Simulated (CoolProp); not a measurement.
A single-stage vapour-compression cycle with the fluid: evaporating at 328.15 K (dew point), condensing at 357.15 K (bubble point), superheat 2 K, subcooling 2 K, compressor efficiency 0.65, no pressure losses. The same conditions are run with several fluids, on thermodynamics alone (safety and materials aside).

Computed with CoolProp (reference Helmholtz-energy equation of state of each fluid (water: Wagner 2002; R1233zd(E): Akasaka 2022; n-butane: Bücker 2006; n-pentane: Thol 2019; diethyl ether: Thol 2014; toluene: Lemmon 2006)).

```json
[
 {"fluid": "water", "cooling COP": "6.56", "pressure ratio": "3.53", "discharge temperature (K)": "509.2", "refrigerating effect (kJ/kg)": "2260", "volumetric capacity (kJ/m³)": "235"},
 {"fluid": "R1233zd(E)", "cooling COP": "6.41", "pressure ratio": "2.13", "discharge temperature (K)": "362.5", "refrigerating effect (kJ/kg)": "141", "volumetric capacity (kJ/m³)": "2530"},
 {"fluid": "n-butane", "cooling COP": "6.20", "pressure ratio": "1.96", "discharge temperature (K)": "360.1", "refrigerating effect (kJ/kg)": "258", "volumetric capacity (kJ/m³)": "3540"},
 {"fluid": "n-pentane", "cooling COP": "6.48", "pressure ratio": "2.20", "discharge temperature (K)": "357.3", "refrigerating effect (kJ/kg)": "277", "volumetric capacity (kJ/m³)": "1440"},
 {"fluid": "diethyl ether", "cooling COP": "6.48", "pressure ratio": "2.24", "discharge temperature (K)": "358.6", "refrigerating effect (kJ/kg)": "275", "volumetric capacity (kJ/m³)": "1590"},
 {"fluid": "toluene", "cooling COP": "6.87", "pressure ratio": "2.94", "discharge temperature (K)": "369.2", "refrigerating effect (kJ/kg)": "348", "volumetric capacity (kJ/m³)": "179"}
]
```
